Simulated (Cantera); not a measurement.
Source: NASA polynomial tables (part measured, part estimated), evaluated in Cantera. Values are per mole of reaction as written; species without (g) are pure solids or liquids, kept so even where they would boil at 1 bar. TiC, TiO: taken at fixed stoichiometry.

TiC + 2 TiO + 3 OH(g) ⇌ CH3(g) + Ti3O5

```tsv
T (K)	ΔH° (kJ)	ΔS° (J/K)	ΔG° (kJ)	log10 K	condensed phases
300	-1160.9	-321.7	-1064.4	185.33	TiC(s), TiO(s), Ti3O5(s)
2150	-1049.5	-244.6	-523.7	12.72	TiC(s), TiO(l), Ti3O5(l)
2200	-1047.4	-243.6	-511.5	12.14	TiC(s), TiO(l), Ti3O5(l)
2250	-1045.3	-242.7	-499.3	11.59	TiC(s), TiO(l), Ti3O5(l)
2300	-1043.2	-241.8	-487.2	11.06	TiC(s), TiO(l), Ti3O5(l)
2350	(withheld)	(withheld)	(withheld)	(withheld)	TiC(s), TiO(l), Ti3O5(l)
2400	-1039.2	-240.0	-463.1	10.08	TiC(s), TiO(l), Ti3O5(l)
2450	-1037.3	-239.2	-451.1	9.62	TiC(s), TiO(l), Ti3O5(l)
2500	(withheld)	(withheld)	(withheld)	(withheld)	TiC(s), TiO(l), Ti3O5(l)
2550	(withheld)	(withheld)	(withheld)	(withheld)	TiC(s), TiO(l), Ti3O5(l)
2600	-1031.6	-237.0	-415.4	8.35	TiC(s), TiO(l), Ti3O5(l)
```

Q: What belongs in the gaps?

A: 
- 2350, ΔH° (kJ): -1041.2
- 2350, ΔS° (J/K): -240.9
- 2350, ΔG° (kJ): -475.1
- 2350, log10 K: 10.56
- 2500, ΔH° (kJ): -1035.3
- 2500, ΔS° (J/K): -238.5
- 2500, ΔG° (kJ): -439.2
- 2500, log10 K: 9.18
- 2550, ΔH° (kJ): -1033.5
- 2550, ΔS° (J/K): -237.7
- 2550, ΔG° (kJ): -427.3
- 2550, log10 K: 8.75
